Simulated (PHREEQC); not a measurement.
PHREEQC input (ion-association model, wateq4f.dat):

```
SOLUTION 1
  temp 25
  units mmol/kgw
  pH 7 charge
  Se(6) 36
  Na 72
END
```

Output (species under 1e-10 mol/kgw left out):

```
Initial solution 1.

-----------------------------Solution composition------------------------------

	Elements           Molality       Moles

	Na                7.200e-02   7.200e-02
	Se(6)             3.600e-02   3.600e-02

----------------------------Description of solution----------------------------

                                       pH  =   7.089      Charge balance
                                       pe  =   4.000
                        Activity of water  =   0.998
                 Ionic strength (mol/kgw)  =   1.080e-01
                       Mass of water (kg)  =   1.000e+00
                 Total alkalinity (eq/kg)  =   7.846e-18
                       Temperature (°C)  =  25.00
                  Electrical balance (eq)  =   1.318e-15
 Percent error, 100*(Cat-|An|)/(Cat+|An|)  =   0.00
                               Iterations  =   4
                                  Total H  = 1.110124e+02
                                  Total O  = 5.565022e+01

----------------------------Distribution of species----------------------------

                                               Log       Log       Log    mole V
   Species          Molality    Activity  Molality  Activity     Gamma  cm³/mol

   OH-             1.621e-07   1.225e-07    -6.790    -6.912    -0.122     (0)
   H+              9.919e-08   8.156e-08    -7.004    -7.089    -0.085      0.00
   H2O             5.551e+01   9.982e-01     1.744    -0.001     0.000     18.07
Na            7.200e-02
   Na+             7.200e-02   5.602e-02    -1.143    -1.252    -0.109     (0)
Se(6)         3.600e-02
   SeO4-2          3.600e-02   1.312e-02    -1.444    -1.882    -0.439     (0)
   HSeO4-          6.293e-08   4.889e-08    -7.201    -7.311    -0.110     (0)

------------------------------Saturation indices-------------------------------

  Phase               SI** log IAP   log K(298 K,   1 atm)

  H2(g)           -22.18    -25.33   -3.15  H2
  H2O(g)           -1.51     -0.00    1.51  H2O
  O2(g)           -38.84    -41.73   -2.89  O2

**For a gas, SI = log10(fugacity). Fugacity = pressure * phi / 1 atm.
  For ideal gases, phi = 1.
```

No solid was allowed to form. Rows of some solids may be left out of the saturation table. The pe isn't typed and stays at its default of 4, so the indices of metals, sulfur and redox gases mean little.
